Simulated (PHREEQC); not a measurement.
PHREEQC input (ion-association model, wateq4f.dat):

```
SOLUTION 1
  temp 25
  units mol/kgw
  pH 7 charge
  Br 2.8e-05
  Mg 1.4e-05
END
```

Output (species under 1e-08 mol/kgw left out):

```
Initial solution 1.

-----------------------------Solution composition------------------------------

	Elements           Molality       Moles

	Br                2.800e-05   2.800e-05
	Mg                1.400e-05   1.400e-05

----------------------------Description of solution----------------------------

                                       pH  =   6.999      Charge balance
                                       pe  =   4.000
                        Activity of water  =   1.000
                 Ionic strength (mol/kgw)  =   4.210e-05
                       Mass of water (kg)  =   1.000e+00
                 Total alkalinity (eq/kg)  =  -3.256e-21
                       Temperature (°C)  =  25.00
                  Electrical balance (eq)  =   1.091e-18
 Percent error, 100*(Cat-|An|)/(Cat+|An|)  =   0.00
                               Iterations  =   3
                                  Total H  = 1.110124e+02
                                  Total O  = 5.550622e+01

----------------------------Distribution of species----------------------------

                                               Log       Log       Log    mole V
   Species          Molality    Activity  Molality  Activity     Gamma  cm³/mol

   H+              1.011e-07   1.003e-07    -6.995    -6.999    -0.003      0.00
   OH-             1.006e-07   9.980e-08    -6.998    -7.001    -0.003     (0)
   H2O             5.551e+01   1.000e+00     1.744    -0.000     0.000     18.07
Br            2.800e-05
   Br-             2.800e-05   2.779e-05    -4.553    -4.556    -0.003     (0)
Mg            1.400e-05
   Mg+2            1.400e-05   1.358e-05    -4.854    -4.867    -0.013     (0)

------------------------------Saturation indices-------------------------------

  Phase               SI** log IAP   log K(298 K,   1 atm)

  Brucite          -7.71      9.13   16.84  Mg(OH)2
  H2(g)           -22.00    -25.15   -3.15  H2
  H2O(g)           -1.51     -0.00    1.51  H2O
  O2(g)           -39.19    -42.09   -2.89  O2

**For a gas, SI = log10(fugacity). Fugacity = pressure * phi / 1 atm.
  For ideal gases, phi = 1.
```

This is a speciation only: nothing precipitates in the calculation. Species that the database lacks are ignored. Rows of some solids may be left out of the saturation table. The pe isn't typed and stays at its default of 4, so the indices of metals, sulfur and redox gases mean little.
